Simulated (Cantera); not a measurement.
An isothermal, constant-pressure homogeneous reactor starts with 29.9 % CH₄, 68.8 % CO₂, 1.26 % N₂, at 1525 K and 2.20 bar.

Cantera simulation using GRI-Mech 3.0 (53 species, 325 reactions); the numbers are that mechanism's predictions, not measurements.

One state of this run: x CH₄ = 0.0742; x CO₂ = 0.375; x CH₂O = 5.69e-6; x C₂H₄ = 0.00353; x OH = 2.65e-7; x H = 3.30e-6; x O = 1.77e-12. x: mole fraction; the columns are a selection and need not sum to one.

Problem. Which value of t (s) does it belong to?
A. 3.00
B. 0.000229
C. 0.00188
D. 0.365

Solution. D, 0.365
